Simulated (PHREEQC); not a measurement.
## Metal-bearing waste water

Dissolve 0.11 mol/kgw Pb(NO3)2, 0.0019 mol/kgw NiCl2 and 0.00012 mol/kgw NaH2PO4 at 25 °C. Closed to the air; pH follows from the charge balance.

Model: ion-association model, wateq4f.dat, run in PHREEQC.

```
Property               Result
--------------  -------------
pH                       4.32
ionic strength  0.243 mol/kgw
```

```json
[
 {"species": "NO3-", "molality": "0.175", "activity": "0.119", "log γ": "-0.169"},
 {"species": "Pb+2", "molality": "0.0634", "activity": "0.0189", "log γ": "-0.525"},
 {"species": "PbNO3+", "molality": "0.0449", "activity": "0.0332", "log γ": "-0.131"},
 {"species": "Cl-", "molality": "0.00222", "activity": "0.00154", "log γ": "-0.157"},
 {"species": "Ni+2", "molality": "0.00190", "activity": "0.000566", "log γ": "-0.525"},
 {"species": "PbCl+", "molality": "0.00158", "activity": "0.00116", "log γ": "-0.131"}
]
```

No solid was allowed to form. The solution is supersaturated, for example in Clpyromorphite, Hxypyromorphite, so a real one may precipitate; this is no full list. H3PO4, which wateq4f.dat lacks, is added to it with the constant of phreeqc.dat. The database has no phosphate complexes of Pb, Ni.
